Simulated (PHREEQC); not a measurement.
PHREEQC input (ion-association model, wateq4f.dat):

```
SOLUTION 1
  temp 25
  units mg/L
  pH 2.95
  pe 12.8
  Na 106
  K 113
  Ca 55.1
  Mg 3.79
  Cl 16.3
  S(6) 611 as SO4
  Br 16.1
  Zn 2.59
  Al 5.94
END
```

Output (species under 1e-10 mol/kgw left out):

```
Initial solution 1.

-----------------------------Solution composition------------------------------

	Elements           Molality       Moles

	Al                2.204e-04   2.204e-04
	Br                2.017e-04   2.017e-04
	Ca                1.376e-03   1.376e-03
	Cl                4.602e-04   4.602e-04
	K                 2.893e-03   2.893e-03
	Mg                1.560e-04   1.560e-04
	Na                4.615e-03   4.615e-03
	S(6)              6.366e-03   6.366e-03
	Zn                3.966e-05   3.966e-05

----------------------------Description of solution----------------------------

                                       pH  =   2.950
                                       pe  =  12.800
                        Activity of water  =   1.000
                 Ionic strength (mol/kgw)  =   1.788e-02
                       Mass of water (kg)  =   1.000e+00
                 Total alkalinity (eq/kg)  =  -1.645e-03
                       Temperature (°C)  =  25.00
                  Electrical balance (eq)  =  -4.371e-04
 Percent error, 100*(Cat-|An|)/(Cat+|An|)  =  -1.92
                               Iterations  =   6
                                  Total H  = 1.110141e+02
                                  Total O  = 5.553168e+01

----------------------------Distribution of species----------------------------

                                               Log       Log       Log    mole V
   Species          Molality    Activity  Molality  Activity     Gamma  cm³/mol

   H+              1.256e-03   1.122e-03    -2.901    -2.950    -0.049      0.00
   H2O             5.551e+01   9.997e-01     1.744    -0.000     0.000     18.07
Al            2.204e-04
   AlSO4+          1.638e-04   1.437e-04    -3.786    -3.843    -0.057     (0)
   Al+3            4.021e-05   1.460e-05    -4.396    -4.836    -0.440     (0)
   Al(SO4)2-       1.611e-05   1.413e-05    -4.793    -4.850    -0.057     (0)
   AlOH+2          2.147e-07   1.292e-07    -6.668    -6.889    -0.221     (0)
   AlHSO4+2        2.426e-08   1.429e-08    -7.615    -7.845    -0.230     (0)
   Al(OH)2+        1.025e-09   9.025e-10    -8.989    -9.045    -0.055     (0)
Br            2.017e-04
   Br-             2.017e-04   1.767e-04    -3.695    -3.753    -0.057     (0)
   ZnBr+           8.755e-10   7.671e-10    -9.058    -9.115    -0.057     (0)
Ca            1.376e-03
   Ca+2            1.001e-03   6.021e-04    -3.000    -3.220    -0.221     (0)
   CaSO4           3.722e-04   3.738e-04    -3.429    -3.427     0.002     (0)
   CaHSO4+         2.804e-06   2.457e-06    -5.552    -5.610    -0.057     (0)
Cl            4.602e-04
   Cl-             4.602e-04   4.019e-04    -3.337    -3.396    -0.059     (0)
   ZnCl+           2.040e-08   1.785e-08    -7.690    -7.748    -0.058     (0)
K             2.893e-03
   K+              2.831e-03   2.472e-03    -2.548    -2.607    -0.059     (0)
   KSO4-           6.136e-05   5.404e-05    -4.212    -4.267    -0.055     (0)
Mg            1.560e-04
   Mg+2            1.082e-04   6.580e-05    -3.966    -4.182    -0.216     (0)
   MgSO4           4.779e-05   4.799e-05    -4.321    -4.319     0.002     (0)
Na            4.615e-03
   Na+             4.544e-03   3.988e-03    -2.343    -2.399    -0.057     (0)
   NaSO4-          7.060e-05   6.219e-05    -4.151    -4.206    -0.055     (0)
S(6)          6.366e-03
   SO4-2           5.216e-03   3.111e-03    -2.283    -2.507    -0.224     (0)
   HSO4-           3.869e-04   3.394e-04    -3.412    -3.469    -0.057     (0)
   CaSO4           3.722e-04   3.738e-04    -3.429    -3.427     0.002     (0)
   AlSO4+          1.638e-04   1.437e-04    -3.786    -3.843    -0.057     (0)
   NaSO4-          7.060e-05   6.219e-05    -4.151    -4.206    -0.055     (0)
   KSO4-           6.136e-05   5.404e-05    -4.212    -4.267    -0.055     (0)
   MgSO4           4.779e-05   4.799e-05    -4.321    -4.319     0.002     (0)
   Al(SO4)2-       1.611e-05   1.413e-05    -4.793    -4.850    -0.057     (0)
   ZnSO4           1.199e-05   1.204e-05    -4.921    -4.920     0.002     (0)
   CaHSO4+         2.804e-06   2.457e-06    -5.552    -5.610    -0.057     (0)
   Zn(SO4)2-2      5.165e-07   3.043e-07    -6.287    -6.517    -0.230     (0)
   AlHSO4+2        2.426e-08   1.429e-08    -7.615    -7.845    -0.230     (0)
Zn            3.966e-05
   Zn+2            2.713e-05   1.650e-05    -4.566    -4.782    -0.216     (0)
   ZnSO4           1.199e-05   1.204e-05    -4.921    -4.920     0.002     (0)
   Zn(SO4)2-2      5.165e-07   3.043e-07    -6.287    -6.517    -0.230     (0)
   ZnCl+           2.040e-08   1.785e-08    -7.690    -7.748    -0.058     (0)
   ZnBr+           8.755e-10   7.671e-10    -9.058    -9.115    -0.057     (0)

------------------------------Saturation indices-------------------------------

  Phase               SI** log IAP   log K(298 K,   1 atm)

  Al(OH)3(a)       -6.79      4.01   10.80  Al(OH)3
  AlumK            -7.29    -12.46   -5.17  KAl(SO4)2:12H2O
  Alunite          -3.03     -4.43   -1.40  KAl3(SO4)2(OH)6
  Basaluminite    -15.05      7.65   22.70  Al4(OH)10SO4
  Bianchite        -5.53     -7.29   -1.76  ZnSO4:6H2O
  Boehmite         -4.57      4.01    8.58  AlOOH
  Brucite         -15.12      1.72   16.84  Mg(OH)2
  Diaspore         -2.86      4.01    6.88  AlOOH
  Epsomite         -4.55     -6.69   -2.14  MgSO4:7H2O
  Gibbsite         -4.10      4.01    8.11  Al(OH)3
  Goslarite        -5.33     -7.29   -1.96  ZnSO4:7H2O
  Gypsum           -1.15     -5.73   -4.58  CaSO4:2H2O
  H2(g)           -31.50    -34.65   -3.15  H2
  H2O(g)           -1.51     -0.00    1.51  H2O
  Halite           -7.38     -5.80    1.58  NaCl
  Jurbanite        -1.16     -4.39   -3.23  AlOHSO4
  Mirabilite       -6.19     -7.31   -1.11  Na2SO4:10H2O
  O2(g)           -20.19    -23.08   -2.89  O2
  Portlandite     -20.12      2.68   22.80  Ca(OH)2
  Thenardite       -7.13     -7.31   -0.18  Na2SO4
  Zincite(c)      -10.02      1.12   11.14  ZnO
  Zincosite       -10.30     -7.29    3.01  ZnSO4
  Zn(OH)2-a       -11.33      1.12   12.45  Zn(OH)2
  Zn(OH)2-b       -10.63      1.12   11.75  Zn(OH)2
  Zn(OH)2-c       -11.08      1.12   12.20  Zn(OH)2
  Zn(OH)2-e       -10.38      1.12   11.50  Zn(OH)2
  Zn(OH)2-g       -10.59      1.12   11.71  Zn(OH)2
  Zn2(OH)2SO4     -13.67     -6.17    7.50  Zn2(OH)2SO4
  Zn2(OH)3Cl      -19.31     -4.11   15.20  Zn2(OH)3Cl
  Zn3O(SO4)2      -32.48    -13.46   19.02  ZnO:2ZnSO4
  Zn4(OH)6SO4     -32.34     -3.94   28.40  Zn4(OH)6SO4
  Zn5(OH)8Cl2     -45.60     -7.10   38.50  Zn5(OH)8Cl2
  ZnBr2:2H2O      -17.50    -12.29    5.21  ZnBr2:2H2O
  ZnCl2           -18.60    -11.57    7.03  ZnCl2
  ZnMetal         -56.14    -30.38   25.76  Zn
  ZnO(a)          -10.19      1.12   11.31  ZnO
  ZnSO4:H2O        -6.72     -7.29   -0.57  ZnSO4:H2O

**For a gas, SI = log10(fugacity). Fugacity = pressure * phi / 1 atm.
  For ideal gases, phi = 1.
```

Precipitation was switched off in this run. Rows of some solids may be left out of the saturation table.
